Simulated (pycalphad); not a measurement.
Source of the numbers: pycalphad with the COST 507 light-alloy database (1999); pressure 1 atm. No gas phase is included, though pure Mg would boil below 1377 °C. These are 1990s assessments: newer ones move some temperatures and phases. Diffusion is slow at the low end, where real alloys seldom reach equilibrium.

Molar enthalpy of Mg-4.33Si-4.52Cu (at.%) in equilibrium (SER reference):

```csv
T (°C),H (kJ/mol),phases
1377,48.72,LIQUID
1277,45.33,LIQUID
1177,41.94,LIQUID
1077,38.55,LIQUID
977,35.17,LIQUID
877,31.79,LIQUID
777,28.41,LIQUID
727,26.73,LIQUID
677,24.08,LIQUID + MG2SI
577,16.76,LIQUID + HCP_A3 + MG2SI
477,8.06,HCP_A3 + CUMG2 + MG2SI
427,6.61,HCP_A3 + CUMG2 + MG2SI
377,5.18,HCP_A3 + CUMG2 + MG2SI
277,2.41,HCP_A3 + CUMG2 + MG2SI
177,-0.26,HCP_A3 + CUMG2 + MG2SI
77,-2.83,HCP_A3 + CUMG2 + MG2SI
```

Cooling from 727 °C to 477 °C, across the freezing range, releases 18.7 kJ/mol, or 711 J/g. The slope is 34 J/(mol K) in the liquid and 29 J/(mol K) just below the solidus, where it includes any heat of precipitation. Liquidus 719 °C, solidus 478 °C. Changes were sought between steps of 50 K, so a narrower field can be missed.

Database names, with the compositions (at.%) that they take in these runs: MG2SI: Mg 67 Si 33; CUMG2: Mg 67 Cu 33. HCP_A3 is hcp.
